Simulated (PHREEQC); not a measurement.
Consider water at 25 °C with 0.62 mmol/kgw PbCl2. Closed to the air; pH follows from the charge balance.

All values are PHREEQC results (ion-association model, wateq4f.dat), not measurements.

Each row changes one thing in this solution. This is a speciation only: nothing precipitates in the calculation.

```csv
case,pH,ionic strength (mol/kgw),Pb+2 (mol/kgw),PbCl+ (mol/kgw),PbOH+ (mol/kgw),Pb2OH+3 (mol/kgw),SI of Pb(OH)2 (Pb(OH)2),SI of Cotunnite (PbCl2)
as made,5.50,0.00181,0.000593,2.38e-5,3.21e-6,5.15e-8,-0.45,-4.41
PbCl2 from 0.00062 to 0.00093 mol/kgw,…,0.00268,0.000876,5.02e-5,…,9.47e-8,-0.45,-3.92
6.2e-05 mol/kgw TMAH added,6.82,0.00176,0.000536,2.16e-5,5.99e-5,8.66e-7,+2.14,-4.45
diluted 5-fold with water,5.83,0.000368,0.000121,1.09e-6,1.50e-6,…,-0.44,…
temperature from 25 to 45 °C,5.51,0.00178,0.000580,3.64e-5,3.17e-6,5.00e-8,+0.19,-4.69
```

What belongs in the gaps?


- PbCl2 from 0.00062 to 0.00093 mol/kgw, pH: 5.43
- PbCl2 from 0.00062 to 0.00093 mol/kgw, PbOH+ (mol/kgw): 3.85e-6
- diluted 5-fold with water, Pb2OH+3 (mol/kgw): 4.45e-9
- diluted 5-fold with water, SI of Cotunnite (PbCl2): -6.42

Some of these states are supersaturated (in Pb(OH)2, for instance). (CH3)4N+ isn't in the database: it is added as a free cation with an ion size of 4 Å. Constants without temperature data keep their 25 °C values here.
